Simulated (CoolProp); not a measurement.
A simple Rankine cycle with 1-butene: condensing at 325.15 K, boiler at 3.26 MPa, turbine inlet 411.9 K, turbine efficiency 0.8, pump efficiency 0.7, no recuperator. Each further row changes one setting.

Model: reference Helmholtz-energy equation of state, Lemmon 2005, in CoolProp. It is a short technical equation, of lower accuracy than the large ones.

```json
[
 {"case": "as stated", "thermal efficiency (%)": "11.5", "net work (kJ/kg)": "[?]", "heat in (kJ/kg)": "404", "turbine exit temperature (K)": "340.8", "volume ratio over the turbine": "6.81"},
 {"case": "turbine inlet 431.9 K", "thermal efficiency (%)": "11.9", "net work (kJ/kg)": "[?]", "heat in (kJ/kg)": "467", "turbine exit temperature (K)": "[?]", "volume ratio over the turbine": "6.04"},
 {"case": "condensing temperature 317.15 K", "thermal efficiency (%)": "12.6", "net work (kJ/kg)": "53.5", "heat in (kJ/kg)": "423", "turbine exit temperature (K)": "334.6", "volume ratio over the turbine": "8.39"},
 {"case": "boiler pressure 2.28 MPa", "thermal efficiency (%)": "10.0", "net work (kJ/kg)": "44.9", "heat in (kJ/kg)": "450", "turbine exit temperature (K)": "366.0", "volume ratio over the turbine": "[?]"},
 {"case": "turbine efficiency 0.7", "thermal efficiency (%)": "9.9", "net work (kJ/kg)": "39.9", "heat in (kJ/kg)": "404", "turbine exit temperature (K)": "344.4", "volume ratio over the turbine": "6.92"}
]
```

Q: Some entries are withheld; supply them.

A: 
- as stated, net work (kJ/kg): 46.6
- turbine inlet 431.9 K, net work (kJ/kg): 55.5
- turbine inlet 431.9 K, turbine exit temperature (K): 369.5
- boiler pressure 2.28 MPa, volume ratio over the turbine: 3.96
